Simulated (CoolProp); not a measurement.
A single-stage vapour-compression cycle with the fluid: evaporating at 211.15 K (dew point), condensing at 263.15 K (bubble point), superheat 10 K, subcooling 2 K, compressor efficiency 0.8, no pressure losses. The same conditions are run with several fluids, on thermodynamics alone (safety and materials aside).

Values from CoolProp's reference Helmholtz-energy equation of state of each fluid (nitrous oxide: Lemmon 2006; propane: Lemmon 2009; chlorine: Thol 2021; R1123: Akasaka 2020; R134a: Tillner-Roth 1994; ethane: Bücker 2006).

```csv
fluid,cooling COP,pressure ratio,discharge temperature (K),refrigerating effect (kJ/kg),volumetric capacity (kJ/m³)
nitrous oxide,2.37,6.08,357.4,257,2580
propane,2.68,9.00,310.3,345,323
chlorine,2.50,10.7,437.7,260,247
R1123,2.55,8.21,312.2,166,744
R134a,2.67,14.4,312.9,183,143
ethane,2.41,5.32,317.1,325,2000
```
